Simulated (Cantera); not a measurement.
Source: NASA polynomial tables (part measured, part estimated), evaluated in Cantera. Values are per mole of reaction as written; species without (g) are pure solids or liquids, kept so even where they would boil at 1 bar. NbO: taken at fixed stoichiometry.

5 N2O(g) + Nb2O5 = 2 Nb + 10 NO(g)

| T (K) | ΔH° (kJ) | ΔS° (J/K) | ΔG° (kJ) | log10 K | condensed phases |
|---|---|---|---|---|---|
| 1650 | 2342.1 | 881.2 | 888.2 | -28.12 | Nb2O5(s), Nb(s) |
| 1850 | ___ | ___ | ___ | ___ | Nb2O5(l), Nb(s) |
| 2050 | 2199.3 | 802.2 | 554.9 | -14.14 | Nb2O5(l), Nb(s) |
| 2250 | ___ | ___ | ___ | ___ | Nb2O5(l), Nb(s) |
| 2450 | 2155.2 | 782.5 | 238.1 | -5.08 | Nb2O5(l), Nb(s) |

Complete the blanks.


- 1850, ΔH° (kJ): 2222.3
- 1850, ΔS° (J/K): 814.0
- 1850, ΔG° (kJ): 716.5
- 1850, log10 K: -20.23
- 2250, ΔH° (kJ): 2176.9
- 2250, ΔS° (J/K): 791.7
- 2250, ΔG° (kJ): 395.5
- 2250, log10 K: -9.18
